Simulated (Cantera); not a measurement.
A perfectly stirred reactor is fed with C2H6 : O2 : N2 = 0.026 : 0.0094 : 1 (molar parts), equivalence ratio 9.7, at 1.30 bar; it is held at 1350 K, and followed from long to short residence time.

Model: GRI-Mech 3.0 (53 species, 325 reactions), integrated in Cantera. GRI-Mech 3.0 stops at C3 and has no aromatics, soot or wall deposition, so with more carbon than oxygen in the feed, carbon stays in small species such as C2H2 where larger ones or solid carbon would form.

### Question
What does this change do: temperature 1350 to 1575 K?

### Answer
| quantity | before | after |
|---|---|---|
| x(C2H6) at τ = 4.50 s | 4.58e-5 | 3.68e-6 |
| x(O2) at τ = 4.50 s | 0.000112 | 2.19e-5 |
| x(CH3) at τ = 4.50 s | 6.81e-6 | 1.98e-5 |
| x(NO) at τ = 4.50 s | 1.91e-10 | 2.18e-9 |
| x(N2O) at τ = 4.50 s | 1.92e-10 | 2.22e-11 |
| x(C2H6) at τ = 16.0 ms | 0.00153 | 0.000247 |
| x(O2) at τ = 16.0 ms | 0.00166 | 0.000892 |
| x(CH3) at τ = 16.0 ms | 5.89e-5 | 0.000163 |
| x(NO) at τ = 16.0 ms | 2.87e-9 | 2.79e-8 |
| x(N2O) at τ = 16.0 ms | 2.02e-9 | 7.03e-10 |

### Question
What does this change do: temperature 1350 to 1300 K?

### Answer
```tsv
quantity	before	after
x(C2H6) at τ = 4.50 s	4.58e-5	7.49e-5
x(O2) at τ = 4.50 s	0.000112	0.000118
x(CH3) at τ = 4.50 s	6.81e-6	4.98e-6
x(NO) at τ = 4.50 s	1.91e-10	1.13e-10
x(N2O) at τ = 4.50 s	1.92e-10	2.62e-10
x(C2H6) at τ = 16.0 ms	0.00153	0.00241
x(O2) at τ = 16.0 ms	0.00166	0.00184
x(CH3) at τ = 16.0 ms	5.89e-5	4.81e-5
x(NO) at τ = 16.0 ms	2.87e-9	1.43e-9
x(N2O) at τ = 16.0 ms	2.02e-9	2.23e-9
```
